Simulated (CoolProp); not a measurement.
A single-stage vapour-compression cycle with the fluid: evaporating at 194.15 K (dew point), condensing at 227.15 K (bubble point), superheat 10 K, subcooling 5 K, compressor efficiency 0.8, no pressure losses. The same conditions are run with several fluids, on thermodynamics alone (safety and materials aside).

Values from CoolProp's reference Helmholtz-energy equation of state of each fluid (C2F6 (R116): Lemmon 2006; ethane: Bücker 2006; ethylene: Smukala 2000; propane: Lemmon 2009; R125: Lemmon 2005; CHF3 (R23): Penoncello 2003).

```json
[
 {"fluid": "C2F6 (R116)", "cooling COP": "4.11", "pressure ratio": "4.48", "discharge temperature (K)": "245.2", "refrigerating effect (kJ/kg)": "96.1", "volumetric capacity (kJ/m³)": "782"},
 {"fluid": "ethane", "cooling COP": "4.08", "pressure ratio": "3.84", "discharge temperature (K)": "276.2", "refrigerating effect (kJ/kg)": "419", "volumetric capacity (kJ/m³)": "1280"},
 {"fluid": "ethylene", "cooling COP": "3.91", "pressure ratio": "3.40", "discharge temperature (K)": "283.3", "refrigerating effect (kJ/kg)": "384", "volumetric capacity (kJ/m³)": "2420"},
 {"fluid": "propane", "cooling COP": "4.23", "pressure ratio": "6.10", "discharge temperature (K)": "274.6", "refrigerating effect (kJ/kg)": "414", "volumetric capacity (kJ/m³)": "151"},
 {"fluid": "R125", "cooling COP": "4.23", "pressure ratio": "6.76", "discharge temperature (K)": "260.5", "refrigerating effect (kJ/kg)": "156", "volumetric capacity (kJ/m³)": "185"},
 {"fluid": "CHF3 (R23)", "cooling COP": "4.01", "pressure ratio": "4.67", "discharge temperature (K)": "286.9", "refrigerating effect (kJ/kg)": "208", "volumetric capacity (kJ/m³)": "1070"}
]
```
